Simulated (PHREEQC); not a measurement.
Part of a PHREEQC output (ion-association model, wateq4f.dat) (species under 1e-09 mol/kgw left out):

```
Initial solution 1.

-----------------------------Solution composition------------------------------

	Elements           Molality       Moles

	Ag                5.200e-03   5.200e-03
	F                 7.400e-03   7.400e-03
	Na                6.000e-02   6.000e-02
	S(6)              3.000e-02   3.000e-02

----------------------------Description of solution----------------------------

                                       pH  =   3.718      Charge balance
                                       pe  =   4.000
                        Activity of water  =   0.998
                 Ionic strength (mol/kgw)  =   8.707e-02
                       Mass of water (kg)  =   1.000e+00
                 Total alkalinity (eq/kg)  =  -2.200e-03
                       Temperature (°C)  =  40.00
                  Electrical balance (eq)  =  -3.920e-15
 Percent error, 100*(Cat-|An|)/(Cat+|An|)  =  -0.00
                               Iterations  =   8
                                  Total H  = 1.110146e+02
                                  Total O  = 5.562622e+01

----------------------------Distribution of species----------------------------

                                               Log       Log       Log    mole V
   Species          Molality    Activity  Molality  Activity     Gamma  cm³/mol

   H+              2.314e-04   1.914e-04    -3.636    -3.718    -0.082      0.00
   H2O             5.551e+01   9.983e-01     1.744    -0.001     0.000     18.16
Ag            5.200e-03
   Ag+             4.257e-03   3.337e-03    -2.371    -2.477    -0.106     (0)
   AgSO4-          9.174e-04   7.192e-04    -3.037    -3.143    -0.106     (0)
   AgF             2.555e-05   2.607e-05    -4.593    -4.584     0.009     (0)
F             7.400e-03
   F-              5.590e-03   4.287e-03    -2.253    -2.368    -0.115     (0)
   HF              1.593e-03   1.625e-03    -2.798    -2.789     0.009     (0)
   NaF             1.080e-04   1.102e-04    -3.966    -3.958     0.009     (0)
   HF2-            3.813e-05   2.924e-05    -4.419    -4.534    -0.115     (0)
   AgF             2.555e-05   2.607e-05    -4.593    -4.584     0.009     (0)
   H2F2            3.868e-06   3.946e-06    -5.413    -5.404     0.009     (0)
Na            6.000e-02
   Na+             5.686e-02   4.468e-02    -1.245    -1.350    -0.105     (0)
   NaSO4-          3.033e-03   2.402e-03    -2.518    -2.619    -0.101     (0)
   NaF             1.080e-04   1.102e-04    -3.966    -3.958     0.009     (0)
S(6)          3.000e-02
   SO4-2           2.572e-02   9.798e-03    -1.590    -2.009    -0.419     (0)
   NaSO4-          3.033e-03   2.402e-03    -2.518    -2.619    -0.101     (0)
   AgSO4-          9.174e-04   7.192e-04    -3.037    -3.143    -0.106     (0)
   HSO4-           3.300e-04   2.577e-04    -3.481    -3.589    -0.107     (0)

------------------------------Saturation indices-------------------------------

  Phase               SI** log IAP   log K(313 K,   1 atm)

  Ag2O             -9.73      2.48   12.21  Ag2O
  AgF:4H2O         -5.55     -4.85    0.70  AgF:4H2O
  AgMetal           6.15     -6.48  -12.62  Ag
  H2(g)           -15.44    -18.65   -3.21  H2
  H2O(g)           -1.14     -0.00    1.14  H2O
  Mirabilite       -4.27     -4.72   -0.45  Na2SO4:10H2O
  O2(g)           -47.49    -50.48   -2.98  O2
  Thenardite       -4.51     -4.71   -0.20  Na2SO4

**For a gas, SI = log10(fugacity). Fugacity = pressure * phi / 1 atm.
  For ideal gases, phi = 1.
```

Problem. What share of the F does its main species hold, and what mean charge does dissolved F carry?

Solution. F- holds 76 % of the F; over all its species the charge per F is -0.76.

This is a speciation only: nothing precipitates in the calculation. Complexes and solids missing from the database can't appear. Constants without temperature data keep their 25 °C values here. Rows of some solids may be left out of the saturation table. The pe isn't typed and stays at its default of 4, so the indices of metals, sulfur and redox gases mean little. Solids whose constants lack an enthalpy keep their 25 °C log K in the table.
